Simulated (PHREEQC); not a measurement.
A solution holds 14.2 mmol/kgw KH2PO4, 40 mmol/kgw Na2CO3 and 0.0072 mmol/kgw NaCl, at 25 °C. Closed to the air; pH follows from the charge balance.

All values are PHREEQC results (ion-association model, phreeqc.dat), not measurements.

No solid was allowed to form.

Question: Predict the pH.

Answer: pH 10.08.

Question: In which forms is P present?

Answer: HPO4-2 92 %, NaHPO4- 4.5 %, PO4-3 2.2 %, KHPO4- 0.9 % of the P.

Species that the database lacks are ignored.
